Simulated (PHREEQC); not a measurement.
0.04 g of hydrous ferric oxide (600 m²/g; 0.2 weak and 0.005 strong sites per Fe, Dzombak-Morel constants, diffuse double layer) in 1 kg of water with 0.001 mol/kgw of an inert sodium salt and 0.01 mmol/kgw NaH2PO4 and 0.02 mmol/kgw CuCl2, at 25 °C; the pH is set by adding NaOH or the inert anion's acid. Oxygen is held at 0.21 atm. No CO2 enters from the air. No solid was allowed to form.

The series has 17 steps of pH, from 4 to 10.

Computed with PHREEQC (ion-association model, wateq4f.dat).

Near which pH is half of the P sorbed, and on which side is more sorbed?

Near pH 8.9, with more sorbed at lower pH.

Near which pH is half of the Cu sorbed, and on which side is more sorbed?

Near pH 5.7, with more sorbed at higher pH.

H3PO4, which wateq4f.dat lacks, is added to it with the constant of phreeqc.dat. The database has no phosphate complexes of Cu. The database's constant for dissolved Cu(OH)2 is higher than later reviews accept.
